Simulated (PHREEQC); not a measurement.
# Copper plating or etch bath

Consider water at 25 °C with 2.3 mmol/kgw CuCl2 and 0.064 mmol/kgw H2SO4. Closed to the air; pH follows from the charge balance.

Equilibrium calculation in PHREEQC: ion-association model, phreeqc.dat.

Each row changes one thing in this solution. This is a speciation only: nothing precipitates in the calculation.

```json
[
 {"case": "as made", "pH": "3.93", "SO4-2 (mol/kgw)": "5.15e-5", "HSO4- (mol/kgw)": "4.57e-7"},
 {"case": "CuCl2 replaced by BaCl2 at the same molality", "pH": "3.93", "SO4-2 (mol/kgw)": "4.06e-5", "HSO4- (mol/kgw)": "3.60e-7"},
 {"case": "CuCl2 from 0.0023 to 0.00046 mol/kgw", "pH": "?", "SO4-2 (mol/kgw)": "5.95e-5", "HSO4- (mol/kgw)": "6.21e-7"},
 {"case": "CuCl2 left out", "pH": "?", "SO4-2 (mol/kgw)": "6.33e-5", "HSO4- (mol/kgw)": "7.35e-7"},
 {"case": "H2SO4 from 6.4e-05 to 5.76e-05 mol/kgw", "pH": "?", "SO4-2 (mol/kgw)": "4.64e-5", "HSO4- (mol/kgw)": "3.71e-7"}
]
```

Question: Complete the blanks.

Answer: 
- CuCl2 from 0.0023 to 0.00046 mol/kgw, pH: 3.91
- CuCl2 left out, pH: 3.90
- H2SO4 from 6.4e-05 to 5.76e-05 mol/kgw, pH: 3.97

Complexes and solids missing from the database can't appear. Some of these states are supersaturated (in Barite, for instance).
